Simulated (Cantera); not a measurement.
# Gas-phase reforming

A perfectly stirred reactor is fed with 58.1 % CH₄, 30.2 % CO₂, 11.6 % H₂, 0.128 % N₂, at 16.8 atm; it is held at 1773 K, and followed from long to short residence time.

Model: GRI-Mech 3.0 (53 species, 325 reactions), integrated in Cantera. GRI-Mech 3.0 stops at C3 and has no aromatics, soot or wall deposition, so with more carbon than oxygen in the feed, carbon stays in small species such as C2H2 where larger ones or solid carbon would form. The pressure lies above the range GRI-Mech 3.0 was tuned for (to about 10 atm).

| τ (s) | x CH₄ | x CO₂ | x H₂ | x H₂O | x CH₂CO | x CH₃ |
|---|---|---|---|---|---|---|
| 0.43 | 0.0927 | 0.00756 | 0.483 | 0.0390 | 1.17e-5 | 0.000187 |
| 0.26 | 0.0956 | 0.0102 | 0.468 | 0.0518 | 1.41e-5 | 0.000195 |
| 0.16 | 0.0986 | 0.0134 | 0.453 | 0.0661 | 1.73e-5 | 0.000204 |
| 0.099 | 0.102 | 0.0171 | 0.436 | 0.0813 | 2.13e-5 | 0.000214 |
| 0.061 | 0.106 | 0.0216 | 0.418 | 0.0970 | 2.61e-5 | 0.000226 |
| 0.037 | 0.111 | 0.0275 | 0.400 | 0.112 | 3.16e-5 | 0.000241 |
| 0.023 | 0.119 | 0.0348 | 0.382 | 0.125 | 3.68e-5 | 0.000259 |
| 0.014 | 0.130 | 0.0453 | 0.365 | 0.134 | 4.10e-5 | 0.000285 |
| 0.0087 | 0.147 | 0.0595 | 0.350 | 0.136 | 4.28e-5 | 0.000319 |
| 0.0053 | 0.171 | 0.0803 | 0.335 | 0.130 | 4.14e-5 | 0.000367 |
| 0.0033 | 0.203 | 0.107 | 0.321 | 0.117 | 3.67e-5 | 0.000427 |
x: mole fraction; the columns are a selection and need not sum to one.
